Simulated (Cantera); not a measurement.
Source: NASA polynomial tables (part measured, part estimated), evaluated in Cantera. Values are per mole of reaction as written; species without (g) are pure solids or liquids, kept so even where they would boil at 1 bar.

Problem. Between 423 and 1023 K, where is each reaction favourable under standard conditions?
- 4 CrN → 2 Cr2N + N2(g)
- Cr + CrO3(g) → Cr2O3
- 2 CrN + Cr2O3 → 3 O(g) + 2 Cr2N

Solution. 
- 4 CrN → 2 Cr2N + N2(g): ΔG° is 146 kJ at 423 K and 52 kJ at 1023 K; it stays positive (K < 1). ΔH° is 210 kJ and ΔS° 154 J/K at 1023 K.
- Cr + CrO3(g) → Cr2O3: ΔG° is -754 kJ at 423 K and -641 kJ at 1023 K; it stays negative (K > 1). ΔH° is -827 kJ and ΔS° -182 J/K at 1023 K.
- 2 CrN + Cr2O3 → 3 O(g) + 2 Cr2N: ΔG° is 1672 kJ at 423 K and 1399 kJ at 1023 K; it stays positive (K < 1). ΔH° is 1868 kJ and ΔS° 459 J/K at 1023 K.
